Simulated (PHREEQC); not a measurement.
Part of a PHREEQC output (ion-association model, phreeqc.dat) (species under 1e-09 mol/kgw left out):

```
Initial solution 1.

-----------------------------Solution composition------------------------------

	Elements           Molality       Moles

	Mn(2)             4.600e-04   4.600e-04
	Na                9.200e-03   9.200e-03
	S(6)              3.706e-02   3.706e-02
	Zn                3.200e-02   3.200e-02

----------------------------Description of solution----------------------------

                                       pH  =   5.675      Charge balance
                                       pe  =   4.000
    Specific Conductance (µS/cm,  25°C)  = 4008
                        Density (g/cm³)  =   1.00280
                               Volume (L)  =   1.00308
                        Activity of water  =   0.999
                 Ionic strength (mol/kgw)  =   8.396e-02
                       Mass of water (kg)  =   1.000e+00
                 Total alkalinity (eq/kg)  =  -4.031e-17
                       Temperature (°C)  =  25.00
                  Electrical balance (eq)  =  -2.827e-15
 Percent error, 100*(Cat-|An|)/(Cat+|An|)  =  -0.00
                               Iterations  =  12
                                  Total H  = 1.110124e+02
                                  Total O  = 5.565446e+01

----------------------------Distribution of species----------------------------

                                               Log       Log       Log    mole V
   Species          Molality    Activity  Molality  Activity     Gamma  cm³/mol

   H+              2.540e-06   2.115e-06    -5.595    -5.675    -0.080      0.00
   OH-             6.171e-09   4.781e-09    -8.210    -8.321    -0.111     -3.77
   H2O             5.551e+01   9.990e-01     1.744    -0.000     0.000     18.07
Mn(2)         4.600e-04
   Mn+2            2.919e-04   1.228e-04    -3.535    -3.911    -0.376    -18.31
   MnSO4           1.681e-04   1.713e-04    -3.775    -3.766     0.008     22.54
   MnOH+           1.877e-09   1.490e-09    -8.727    -8.827    -0.100     (0)
Na            9.200e-03
   Na+             8.853e-03   7.040e-03    -2.053    -2.152    -0.100     -1.13
   NaSO4-          3.467e-04   2.769e-04    -3.460    -3.558    -0.098     16.06
S(6)          3.706e-02
   SO4-2           1.989e-02   7.849e-03    -1.701    -2.105    -0.404     15.49
   ZnSO4           1.250e-02   1.274e-02    -1.903    -1.895     0.008     21.71
   Zn(SO4)2-2      2.075e-03   8.131e-04    -2.683    -3.090    -0.407    -11.54
   NaSO4-          3.467e-04   2.769e-04    -3.460    -3.558    -0.098     16.06
   MnSO4           1.681e-04   1.713e-04    -3.775    -3.766     0.008     22.54
   HSO4-           2.040e-06   1.614e-06    -5.690    -5.792    -0.102     40.51
Zn            3.200e-02
   Zn+2            1.742e-02   6.927e-03    -1.759    -2.159    -0.401    -24.73
   ZnSO4           1.250e-02   1.274e-02    -1.903    -1.895     0.008     21.71
   Zn(SO4)2-2      2.075e-03   8.131e-04    -2.683    -3.090    -0.407    -11.54
   ZnOH+           4.534e-06   3.587e-06    -5.344    -5.445    -0.102     (0)
   Zn(OH)2         1.908e-08   1.945e-08    -7.719    -7.711     0.008     (0)

------------------------------Saturation indices-------------------------------

  Phase               SI** log IAP   log K(298 K,   1 atm)

  H2(g)           -19.40    -22.50   -3.10  H2
  H2O(g)           -1.50     -0.00    1.50  H2O
  Hausmannite     -19.37     41.66   61.03  Mn3O4
  Manganite        -8.23     17.11   25.34  MnOOH
  O2(g)           -44.49    -47.38   -2.89  O2
  Pyrochroite      -7.76      7.44   15.20  Mn(OH)2
  Pyrolusite      -14.59     26.79   41.38  MnO2:H2O
  Zn(OH)2(e)       -2.31      9.19   11.50  Zn(OH)2

**For a gas, SI = log10(fugacity). Fugacity = pressure * phi / 1 atm.
  For ideal gases, phi = 1.
```

Question: What share of the S does its main species hold, and what mean charge does dissolved S carry?

Answer: SO4-2 holds 54 % of the S; over all its species the charge per S is -1.19.

No solid was allowed to form. Species that the database lacks are ignored. Rows of some solids may be left out of the saturation table. The pe isn't typed and stays at its default of 4, so the indices of metals, sulfur and redox gases mean little. The printed conductance leaves out ions that have no diffusion coefficient in the database.
